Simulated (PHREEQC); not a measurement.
PHREEQC input (ion-association model, phreeqc.dat):

```
SOLUTION 1
  temp 60
  units mmol/kgw
  pH 7 charge
  Cl 4.274
  Na 0.031
  K 0.043
END
```

Output:

```
Initial solution 1.

-----------------------------Solution composition------------------------------

	Elements           Molality       Moles

	Cl                4.274e-03   4.274e-03
	K                 4.300e-05   4.300e-05
	Na                3.100e-05   3.100e-05

----------------------------Description of solution----------------------------

                                       pH  =   2.407      Charge balance
                                       pe  =   4.000
    Specific Conductance (µS/cm,  60°C)  = 3262
                        Density (g/cm³)  =   0.98327
                               Volume (L)  =   1.01718
                        Activity of water  =   1.000
                 Ionic strength (mol/kgw)  =   4.274e-03
                       Mass of water (kg)  =   1.000e+00
                 Total alkalinity (eq/kg)  =  -4.200e-03
                       Temperature (°C)  =  60.00
                  Electrical balance (eq)  =   2.425e-17
 Percent error, 100*(Cat-|An|)/(Cat+|An|)  =   0.00
                               Iterations  =   9
                                  Total H  = 1.110166e+02
                                  Total O  = 5.550622e+01

----------------------------Distribution of species----------------------------

                                               Log       Log       Log    mole V
   Species          Molality    Activity  Molality  Activity     Gamma  cm³/mol

   H+              4.200e-03   3.921e-03    -2.377    -2.407    -0.030      0.00
   OH-             2.657e-11   2.462e-11   -10.576   -10.609    -0.033     -3.91
   H2O             5.551e+01   9.999e-01     1.744    -0.000     0.000     18.32
Cl            4.274e-03
   Cl-             4.274e-03   3.961e-03    -2.369    -2.402    -0.033     18.10
H(0)          1.592e-16
   H2              7.961e-17   7.969e-17   -16.099   -16.099     0.000     28.58
K             4.300e-05
   K+              4.300e-05   3.985e-05    -4.367    -4.400    -0.033      9.76
Na            3.100e-05
   Na+             3.100e-05   2.877e-05    -4.509    -4.541    -0.032     -0.23
   NaOH            7.075e-26   7.082e-26   -25.150   -25.150     0.000     (0)
O(0)          0.000e+00
   O2              0.000e+00   0.000e+00   -50.075   -50.074     0.000     32.38

------------------------------Saturation indices-------------------------------

  Phase               SI** log IAP   log K(333 K,   1 atm)

  H2(g)           -12.96    -16.10   -3.14  H2
  H2O(g)           -0.71     -0.00    0.71  H2O
  Halite           -8.54     -6.94    1.60  NaCl
  O2(g)           -47.01    -50.07   -3.06  O2
  Sylvite          -7.86     -6.80    1.06  KCl

**For a gas, SI = log10(fugacity). Fugacity = pressure * phi / 1 atm.
  For ideal gases, phi = 1.
```

This is a speciation only: nothing precipitates in the calculation. At this temperature some constants are extrapolated from 25 °C, and those without enthalpy data are left unchanged. Rows of some solids may be left out of the saturation table. The pe isn't typed and stays at its default of 4, so the indices of metals, sulfur and redox gases mean little. Solids whose constants lack an enthalpy keep their 25 °C log K in the table.
